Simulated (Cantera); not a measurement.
Charge: 1 mol SiC, a varied amount of N2O, 5.1 mol N2, held at 0.320 Pa.

Equilibrium computed with Cantera from the NASA thermochemical tables; the gas is ideal and each condensed phase is pure. Candidate condensed phases: C, Si, SiC, SiO2, Si2N2O, Si3N4; 34 gas species. Mutual solubility and eutectic melting of coexisting phases are not modelled. The tables hold silica as quartz up to 1696 K and as liquid above; real silica turns to tridymite and cristobalite and melts near 1996 K. The numbers say what is thermodynamically allowed, not how fast it happens.

Stable condensed phases, one row left out:

```
T in °C \ n(N2O) in mol
         0.29 0.35 0.43 0.51 0.62 0.75  0.9  1.1  1.3  1.6  1.9  2.3  2.8
   1525     A    A    A    A    A    A    A    A    B    B    B    B    B
   1475     A    A    A    A    A    A    A    A    A    B    B    B    C
   1425     A    A    A    A    A    A    A    A    A    A    B    C    C
   1375     A    A    A    A    A    A    A    A    A    A    B    C    C
   1325     A    A    A    A    A    A    A    A    A    A    A    C    C
   1275     A    A    A    A    A    A    A    A    A    A    A    C    C
   1225     A    A    A    A    A    A    A    A    A    A    A    C    C
   1175     A    A    A    A    A    A    A    A    A    A    A    C    C
   1125     A    A    A    A    A    A    A    A    A    A    A    C    C
   1025     D    D    D    D    D    D    D    D    D    E    E    C    C
    975     D    D    D    D    D    D    D    D    D    F    F    F    F
    925     D    D    D    D    D    D    D    D    D    F    F    F    F
    875     G    G    G    G    H    H    H    H    H    F    F    F    F
```

A: SiC; B: gas only; C: SiO2; D: SiC + Si2N2O; E: Si2N2O; F: SiO2 + Si2N2O; G: C + SiC + Si2N2O; H: C + Si2N2O.

Task: Give the row for 1075 °C.

Result: 0.29: SiC + Si2N2O; 0.35: SiC + Si2N2O; 0.43: SiC + Si2N2O; 0.51: SiC + Si2N2O; 0.62: SiC + Si2N2O; 0.75: SiC + Si2N2O; 0.9: SiC + Si2N2O; 1.1: SiC + Si2N2O; 1.3: SiC + Si2N2O; 1.6: SiC + Si2N2O; 1.9: Si2N2O; 2.3: SiO2; 2.8: SiO2.
